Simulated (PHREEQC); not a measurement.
Part of a PHREEQC output (ion-association model, wateq4f.dat) (species under 1e-09 mol/kgw left out):

```
Initial solution 1.

-----------------------------Solution composition------------------------------

	Elements           Molality       Moles

	Cs                1.600e-05   1.600e-05
	F                 2.590e-05   2.590e-05
	Si                1.800e-08   1.800e-08

----------------------------Description of solution----------------------------

                                       pH  =   5.023      Charge balance
                                       pe  =   4.000
                        Activity of water  =   1.000
                 Ionic strength (mol/kgw)  =   2.554e-05
                       Mass of water (kg)  =   1.000e+00
                 Total alkalinity (eq/kg)  =  -9.900e-06
                       Temperature (°C)  =  25.00
                  Electrical balance (eq)  =   1.550e-17
 Percent error, 100*(Cat-|An|)/(Cat+|An|)  =   0.00
                               Iterations  =   4
                                  Total H  = 1.110124e+02
                                  Total O  = 5.550622e+01

----------------------------Distribution of species----------------------------

                                               Log       Log       Log    mole V
   Species          Molality    Activity  Molality  Activity     Gamma  cm³/mol

   H+              9.540e-06   9.484e-06    -5.020    -5.023    -0.003      0.00
   OH-             1.062e-09   1.056e-09    -8.974    -8.977    -0.003     (0)
   H2O             5.551e+01   1.000e+00     1.744    -0.000     0.000     18.07
Cs            1.600e-05
   Cs+             1.600e-05   1.591e-05    -4.796    -4.798    -0.003     (0)
F             2.590e-05
   F-              2.554e-05   2.539e-05    -4.593    -4.595    -0.003     (0)
   HF              3.611e-07   3.611e-07    -6.442    -6.442     0.000     (0)
Si            1.800e-08
   H4SiO4          1.800e-08   1.800e-08    -7.745    -7.745     0.000     (0)

------------------------------Saturation indices-------------------------------

  Phase               SI** log IAP   log K(298 K,   1 atm)

  Chalcedony       -4.19     -7.74   -3.55  SiO2
  Cristobalite     -4.16     -7.74   -3.59  SiO2
  H2(g)           -18.05    -21.20   -3.15  H2
  H2O(g)           -1.51     -0.00    1.51  H2O
  O2(g)           -47.10    -49.99   -2.89  O2
  Quartz           -3.76     -7.74   -3.98  SiO2
  Silicagel        -4.73     -7.74   -3.02  SiO2
  SiO2(a)          -5.03     -7.74   -2.71  SiO2

**For a gas, SI = log10(fugacity). Fugacity = pressure * phi / 1 atm.
  For ideal gases, phi = 1.
```

Problem. What share of the F does its main species hold, and what mean charge does dissolved F carry?

Solution. F- holds 99 % of the F; over all its species the charge per F is -0.99.

This is a speciation only: nothing precipitates in the calculation. SiF6-2 is the database's only silicon fluoride. Rows of some solids may be left out of the saturation table. The pe isn't typed and stays at its default of 4, so the indices of metals, sulfur and redox gases mean little.
